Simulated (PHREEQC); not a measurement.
PHREEQC input (ion-association model, phreeqc.dat):

```
SOLUTION 1
  temp 85
  units mol/kgw
  pH 7 charge
  Cl 0.00041
  Cu(2) 0.00018
  S(6) 2.3e-05
  Na 5e-05
  C(4) 1 CO2(g) -3.4
END
```

Output:

```
Initial solution 1.

-----------------------------Solution composition------------------------------

	Elements           Molality       Moles

	C(4)              4.820e-06   4.820e-06  Equilibrium with CO2(g)
	Cl                4.100e-04   4.100e-04
	Cu(2)             1.800e-04   1.800e-04
	Na                5.000e-05   5.000e-05
	S(6)              2.300e-05   2.300e-05

----------------------------Description of solution----------------------------

                                       pH  =   4.352      Charge balance
                                       pe  =   4.000
    Specific Conductance (µS/cm,  85°C)  = 188
                        Density (g/cm³)  =   0.96863
                               Volume (L)  =   1.03241
                        Activity of water  =   1.000
                 Ionic strength (mol/kgw)  =   6.507e-04
                       Mass of water (kg)  =   1.000e+00
                 Total alkalinity (eq/kg)  =  -4.600e-05
                       Total CO2 (mol/kg)  =   4.820e-06
                       Temperature (°C)  =  85.00
                  Electrical balance (eq)  =   2.432e-16
 Percent error, 100*(Cat-|An|)/(Cat+|An|)  =   0.00
                               Iterations  =  22
                                  Total H  = 1.110125e+02
                                  Total O  = 5.550632e+01

----------------------------Distribution of species----------------------------

                                               Log       Log       Log    mole V
   Species          Molality    Activity  Molality  Activity     Gamma  cm³/mol

   H+              4.587e-05   4.445e-05    -4.338    -4.352    -0.014      0.00
   OH-             7.446e-09   7.205e-09    -8.128    -8.142    -0.014     -4.93
   H2O             5.551e+01   1.000e+00     1.744    -0.000     0.000     18.60
C(4)          4.820e-06
   CO2             4.767e-06   4.768e-06    -5.322    -5.322     0.000     37.74
   HCO3-           4.871e-08   4.715e-08    -7.312    -7.326    -0.014     25.34
   CuHCO3+         3.798e-09   3.675e-09    -8.420    -8.435    -0.014     (0)
   CuCO3           6.584e-11   6.585e-11   -10.182   -10.181     0.000     (0)
   (CO2)2          1.710e-12   1.710e-12   -11.767   -11.767     0.000     75.48
   NaHCO3          9.669e-13   9.670e-13   -12.015   -12.015     0.000      1.80
   CO3-2           8.977e-14   7.884e-14   -13.047   -13.103    -0.056    -10.27
   NaCO3-          9.117e-16   8.823e-16   -15.040   -15.054    -0.014     -1.40
   Cu(CO3)2-2      7.454e-21   6.536e-21   -20.128   -20.185    -0.057     (0)
Cl            4.100e-04
   Cl-             4.080e-04   3.948e-04    -3.389    -3.404    -0.014     17.09
   CuCl+           1.971e-06   1.907e-06    -5.705    -5.720    -0.014     -7.71
   CuCl2           6.938e-10   6.939e-10    -9.159    -9.159     0.000     68.41
   CuCl3-          2.434e-15   2.355e-15   -14.614   -14.628    -0.014     (0)
   CuCl4-2         1.688e-20   1.482e-20   -19.773   -19.829    -0.057     (0)
Cu(2)         1.800e-04
   Cu+2            1.770e-04   1.555e-04    -3.752    -3.808    -0.056    -28.67
   CuCl+           1.971e-06   1.907e-06    -5.705    -5.720    -0.014     -7.71
   CuSO4           8.553e-07   8.555e-07    -6.068    -6.068     0.000     17.11
   Cu2(OH)2+2      8.704e-08   7.632e-08    -7.060    -7.117    -0.057     (0)
   CuOH+           3.616e-08   3.499e-08    -7.442    -7.456    -0.014     (0)
   CuHCO3+         3.798e-09   3.675e-09    -8.420    -8.435    -0.014     (0)
   Cu(OH)2         1.644e-09   1.645e-09    -8.784    -8.784     0.000     (0)
   CuCl2           6.938e-10   6.939e-10    -9.159    -9.159     0.000     68.41
   CuCO3           6.584e-11   6.585e-11   -10.182   -10.181     0.000     (0)
   CuCl3-          2.434e-15   2.355e-15   -14.614   -14.628    -0.014     (0)
   Cu(OH)3-        2.304e-18   2.230e-18   -17.638   -17.652    -0.014     (0)
   CuCl4-2         1.688e-20   1.482e-20   -19.773   -19.829    -0.057     (0)
   Cu(CO3)2-2      7.454e-21   6.536e-21   -20.128   -20.185    -0.057     (0)
   Cu(OH)4-2       1.141e-26   1.001e-26   -25.943   -26.000    -0.057     (0)
H(0)          1.701e-20
   H2              8.504e-21   8.506e-21   -20.070   -20.070     0.000     28.57
Na            5.000e-05
   Na+             4.999e-05   4.839e-05    -4.301    -4.315    -0.014      0.13
   NaSO4-          6.560e-09   6.351e-09    -8.183    -8.197    -0.014      8.19
   NaHCO3          9.669e-13   9.670e-13   -12.015   -12.015     0.000      1.80
   NaCO3-          9.117e-16   8.823e-16   -15.040   -15.054    -0.014     -1.40
   NaOH            3.486e-23   3.486e-23   -22.458   -22.458     0.000     (0)
O(0)          1.517e-36
   O2              7.587e-37   7.588e-37   -36.120   -36.120     0.000     33.36
S(6)          2.300e-05
   SO4-2           2.173e-05   1.908e-05    -4.663    -4.719    -0.057     14.47
   CuSO4           8.553e-07   8.555e-07    -6.068    -6.068     0.000     17.11
   HSO4-           4.033e-07   3.902e-07    -6.394    -6.409    -0.014     41.16
   NaSO4-          6.560e-09   6.351e-09    -8.183    -8.197    -0.014      8.19

------------------------------Saturation indices-------------------------------

  Phase               SI** log IAP   log K(358 K,   1 atm)

  CO2(g)           -3.40     -5.32   -1.92  CO2	 Pressure   0.0 atm, phi 1.000
  H2(g)           -16.95    -20.07   -3.12  H2
  H2O(g)           -0.25     -0.00    0.25  H2O
  Halite           -9.33     -7.72    1.61  NaCl
  O2(g)           -33.01    -36.12   -3.11  O2

**For a gas, SI = log10(fugacity). Fugacity = pressure * phi / 1 atm.
  For ideal gases, phi = 1.
```

This is a speciation only: nothing precipitates in the calculation. Constants without temperature data keep their 25 °C values here. Rows of some solids may be left out of the saturation table. The pe isn't typed and stays at its default of 4, so the indices of metals, sulfur and redox gases mean little. Solids whose constants lack an enthalpy keep their 25 °C log K in the table.
